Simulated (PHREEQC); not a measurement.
Synthetic water in mg/L, 79 °C, pH 2.06, pe 12: Na 62.3; K 14.7; Ca 44; Mg 53.7; Cl 138; S(6) as SO4 1120; N(5) as NO3 11.5; Zn 0.133; Li 0.0427; Ba 2.73; Al 0.132; Si as SiO2 0.0675.

Valence states are taken as typed.

Model: ion-association model, phreeqc.dat, run in PHREEQC.

Each row changes one thing in this solution. This is a speciation only: nothing precipitates in the calculation.

```csv
case,ionic strength (mol/kgw),HSO4- (mol/kgw),SO4-2 (mol/kgw),Mg+2 (mol/kgw),MgSO4 (mol/kgw),Ca+2 (mol/kgw),SI of Gypsum (CaSO4:2H2O),SI of Barite (BaSO4)
as made,0.0232,0.00708,0.00337,0.00128,0.000934,0.000857,-1.35,+1.61
all concentrations times 3 at the same typed pH,0.0571,0.0188,0.0109,0.00273,0.00392,0.00213,-0.67,+2.26
Na from 62.3 to 125 mg/L,0.0246,0.00704,0.00339,0.00129,0.000922,0.000862,-1.36,+1.60
```

Some of these states are supersaturated (in Barite, for instance). Constants without temperature data keep their 25 °C values here.
